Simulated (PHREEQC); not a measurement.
# Acid mine or pickling water: speciation

A made-up water analysis in mmol/kgw, 20 °C, pH 2.34, pe 10.9: Na 59.1; K 5.73; Ca 5.82; Mg 6.5; Cl 18.4; S(6) 41.8; Al 0.143; Ba 0.02; N(5) 0.576.

Cl is adjusted to close the charge balance.
Valence states are taken as typed.

Model: ion-association model, phreeqc.dat, run in PHREEQC.

Problem. Give the saturation index SI = log(IAP/K) of Gypsum (CaSO4:2H2O), Barite (BaSO4), before anything precipitates. Which could form?

Solution. Gypsum -0.30; Barite +2.30. Supersaturated: Barite. (pH 2.34.)
